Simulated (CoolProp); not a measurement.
A single-stage vapour-compression cycle with the fluid: evaporating at 304.15 K (dew point), condensing at 349.15 K (bubble point), superheat 8 K, subcooling 8 K, compressor efficiency 0.6, no pressure losses. The same conditions are run with several fluids, on thermodynamics alone (safety and materials aside).

The numbers come from the reference Helmholtz-energy equation of state of each fluid (propane: Lemmon 2009; diethyl ether: Thol 2014; n-hexane: Thol 2019; ammonia: Gao 2020; R1234ze(E): Thol 2016) in CoolProp.

Task: Rank propane, diethyl ether, n-hexane, ammonia, R1234ze(E) by cooling COP, highest first.

Result: n-hexane (3.59), diethyl ether (3.56), ammonia (3.35), R1234ze(E) (3.19), propane (3.01)

```json
[
 {"fluid": "propane", "pressure ratio": "2.63", "discharge temperature (K)": "371.4", "refrigerating effect (kJ/kg)": "230", "volumetric capacity (kJ/m³)": "5250"},
 {"fluid": "diethyl ether", "pressure ratio": "4.05", "discharge temperature (K)": "362.6", "refrigerating effect (kJ/kg)": "285", "volumetric capacity (kJ/m³)": "757"},
 {"fluid": "n-hexane", "pressure ratio": "4.87", "discharge temperature (K)": "358.5", "refrigerating effect (kJ/kg)": "288", "volumetric capacity (kJ/m³)": "253"},
 {"fluid": "ammonia", "pressure ratio": "3.16", "discharge temperature (K)": "445.0", "refrigerating effect (kJ/kg)": "978", "volumetric capacity (kJ/m³)": "8720"},
 {"fluid": "R1234ze(E)", "pressure ratio": "3.09", "discharge temperature (K)": "366.0", "refrigerating effect (kJ/kg)": "115", "volumetric capacity (kJ/m³)": "3470"}
]
```
